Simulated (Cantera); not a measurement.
An adiabatic, constant-volume homogeneous reactor starts with C₂H₄ : O₂ : N₂ = 1 : 3.12 : 11.8 (molar parts), equivalence ratio 0.96, at 1025 K and 750 Torr.

Cantera simulation using GRI-Mech 3.0 (53 species, 325 reactions); the numbers are that mechanism's predictions, not measurements. GRI-Mech 3.0 was tuned for natural gas; its chemistry of ethylene as a main component is partial and can be far from experiment.

### Question
Predict: time of steepest temperature rise; temperature at 0.500 s; equilibrium temperature; x(O₂) at 0.500 s; x(HO₂) at 0.500 s; x(H) at 0.500 s.

### Answer
```json
{
 "time_of_steepest_temperature_rise": "99.2 ms",
 "temperature at 0.500 s": "2860 K",
 "equilibrium_temperature": "2860 K",
 "x(O₂) at 0.500 s": "0.0250 (gas-phase equilibrium 0.0250)",
 "x(HO₂) at 0.500 s": "8.51e-6 (gas-phase equilibrium 8.51e-6)",
 "x(H) at 0.500 s": "0.00596 (gas-phase equilibrium 0.00596)"
}
```
